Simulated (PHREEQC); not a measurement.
Predominance of Cu at 25 °C: total Cu 0.0001 mol/kgw, in an inert sodium salt; pH is set by adding NaOH or an inert acid, and the ionic strength runs from 0.0014 to 0.58 mol/kgw over the map. No CO2 enters from the air. The second axis is log10 of total S(6) in mol/kgw; Cu is present as Cu(2), under 0.21 atm of O2. The run lets Tenorite, Brochantite, Antlerite, Chalcanthite precipitate or redissolve, and no other solid.  Each point names the form that holds most of the Cu.

The numbers come from PHREEQC with the ion-association model, wateq4f.dat.

```
log total S(6) | pH from 4 to 13 in steps of 0.75
  -0.9 | b b b c a a a a a a a a a
  -1.4 | b b b c a a a a a a a a a
  -1.9 | b b b c a a a a a a a a a
  -2.4 | b b b c a a a a a a a a a
  -2.9 | b b b a a a a a a a a a a
  -3.4 | b b b a a a a a a a a a a
  -3.9 | b b b a a a a a a a a a a
  -4.4 | b b b a a a a a a a a a a
  -4.9 | b b b a a a a a a a a a a
  -5.4 | b b b a a a a a a a a a a
  -5.9 | b b b a a a a a a a a a a
  -6.4 | b b b a a a a a a a a a a
  -6.9 | b b b a a a a a a a a a a
```

Key: a = Tenorite (solid), b = Cu+2, c = Brochantite (solid).

Phases and species missing from the database can't appear, and slow reactions may keep a real system off this map.
